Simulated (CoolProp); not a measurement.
A simple Rankine cycle with acetone: condensing at 318.15 K, boiler at 3.26 MPa, turbine inlet 488.9 K, turbine efficiency 0.8, pump efficiency 0.8, no recuperator. Each further row changes one setting.

Model: reference Helmholtz-energy equation of state, Lemmon 2006, in CoolProp. It is a short technical equation, of lower accuracy than the large ones.

```
case                             thermal efficiency (%)  net work (kJ/kg)  heat in (kJ/kg)  turbine exit temperature (K)  volume ratio over the turbine
-------------------------------  ----------------------  ----------------  ---------------  ----------------------------  -----------------------------
as stated                                          20.3               136              669                         331.3                           55.0
turbine inlet 508.9 K                              21.0               154              733                         362.0                           49.7
condensing temperature 310.15 K                    21.3               146              [?]                           [?]                           73.1
boiler pressure 2.28 MPa                           19.7               142              [?]                         362.1                           32.7
turbine efficiency 0.7                             17.7               118              669                           [?]                           57.2
```

### Question
Complete the blanks.

### Answer

- condensing temperature 310.15 K, heat in (kJ/kg): 686
- condensing temperature 310.15 K, turbine exit temperature (K): 322.9
- boiler pressure 2.28 MPa, heat in (kJ/kg): 722
- turbine efficiency 0.7, turbine exit temperature (K): 343.0
